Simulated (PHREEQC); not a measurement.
Part of a PHREEQC output (ion-association model, phreeqc.dat) (species under 1e-09 mol/kgw left out):

```
Initial solution 1.

-----------------------------Solution composition------------------------------

	Elements           Molality       Moles

	Cl                5.000e-03   5.000e-03
	Fe(3)             1.740e-04   1.740e-04
	Mn(2)             1.800e-04   1.800e-04
	S(6)              4.410e-04   4.410e-04

----------------------------Description of solution----------------------------

                                       pH  =   2.337      Charge balance
                                       pe  =   4.000
    Specific Conductance (µS/cm,  25°C)  = 2056
                        Density (g/cm³)  =   0.99719
                               Volume (L)  =   1.00306
                        Activity of water  =   1.000
                 Ionic strength (mol/kgw)  =   6.305e-03
                       Mass of water (kg)  =   1.000e+00
                 Total alkalinity (eq/kg)  =  -5.348e-03
                       Temperature (°C)  =  25.00
                  Electrical balance (eq)  =   6.054e-15
 Percent error, 100*(Cat-|An|)/(Cat+|An|)  =   0.00
                               Iterations  =  13
                                  Total H  = 1.110175e+02
                                  Total O  = 5.550804e+01

----------------------------Distribution of species----------------------------

                                               Log       Log       Log    mole V
   Species          Molality    Activity  Molality  Activity     Gamma  cm³/mol

   H+              4.959e-03   4.599e-03    -2.305    -2.337    -0.033      0.00
   H2O             5.551e+01   9.998e-01     1.744    -0.000     0.000     18.07
Cl            5.000e-03
   Cl-             4.992e-03   4.586e-03    -2.302    -2.339    -0.037     18.12
   FeCl+2          5.036e-06   3.620e-06    -5.298    -5.441    -0.143     (0)
   MnCl+           2.543e-06   2.341e-06    -5.595    -5.631    -0.036     -3.05
   FeCl2+          8.054e-08   7.416e-08    -7.094    -7.130    -0.036     (0)
   MnCl2           4.680e-09   4.687e-09    -8.330    -8.329     0.001     85.89
Fe(3)         1.740e-04
   FeSO4+          6.186e-05   5.696e-05    -4.209    -4.244    -0.036     (0)
   Fe+3            5.159e-05   2.614e-05    -4.287    -4.583    -0.295     (0)
   FeOH+2          5.104e-05   3.670e-05    -4.292    -4.435    -0.143     (0)
   FeCl+2          5.036e-06   3.620e-06    -5.298    -5.441    -0.143     (0)
   Fe(OH)2+        2.867e-06   2.642e-06    -5.543    -5.578    -0.035     (0)
   FeHSO4+2        9.822e-07   7.014e-07    -6.008    -6.154    -0.146     (0)
   Fe(SO4)2-       2.694e-07   2.476e-07    -6.570    -6.606    -0.037     (0)
   Fe2(OH)2+4      1.394e-07   3.625e-08    -6.856    -7.441    -0.585     (0)
   FeCl2+          8.054e-08   7.416e-08    -7.094    -7.130    -0.036     (0)
Mn(2)         1.800e-04
   Mn+2            1.730e-04   1.253e-04    -3.762    -3.902    -0.140    -20.12
   MnSO4           4.422e-06   4.429e-06    -5.354    -5.354     0.001     22.54
   MnCl+           2.543e-06   2.341e-06    -5.595    -5.631    -0.036     -3.05
   MnCl2           4.680e-09   4.687e-09    -8.330    -8.329     0.001     85.89
S(6)          4.410e-04
   SO4-2           2.766e-04   1.987e-04    -3.558    -3.702    -0.144     14.69
   HSO4-           9.665e-05   8.885e-05    -4.015    -4.051    -0.037     40.32
   FeSO4+          6.186e-05   5.696e-05    -4.209    -4.244    -0.036     (0)
   MnSO4           4.422e-06   4.429e-06    -5.354    -5.354     0.001     22.54
   FeHSO4+2        9.822e-07   7.014e-07    -6.008    -6.154    -0.146     (0)
   Fe(SO4)2-       2.694e-07   2.476e-07    -6.570    -6.606    -0.037     (0)

------------------------------Saturation indices-------------------------------

  Phase               SI** log IAP   log K(298 K,   1 atm)

  Fe(OH)3(a)       -2.46      2.43    4.89  Fe(OH)3
  Goethite          3.43      2.43   -1.00  FeOOH
  H2(g)           -12.72    -15.82   -3.10  H2
  H2O(g)           -1.50     -0.00    1.50  H2O
  Hausmannite     -46.04     14.99   61.03  Mn3O4
  Hematite          8.87      4.86   -4.01  Fe2O3
  Manganite       -18.23      7.11   25.34  MnOOH
  O2(g)           -57.84    -60.73   -2.89  O2
  Pyrochroite     -14.43      0.77   15.20  Mn(OH)2
  Pyrolusite      -27.93     13.45   41.38  MnO2:H2O

**For a gas, SI = log10(fugacity). Fugacity = pressure * phi / 1 atm.
  For ideal gases, phi = 1.
```

Question: What share of the Mn does its main species hold, and what mean charge does dissolved Mn carry?

Answer: Mn+2 holds 96 % of the Mn; over all its species the charge per Mn is 1.94.

No solid was allowed to form. Examples of supersaturated solids here: Hematite (slow to form), Goethite (slow to form). Others may be too. Rows of some solids may be left out of the saturation table. The pe isn't typed and stays at its default of 4, so the indices of metals, sulfur and redox gases mean little. The printed conductance leaves out ions that have no diffusion coefficient in the database.
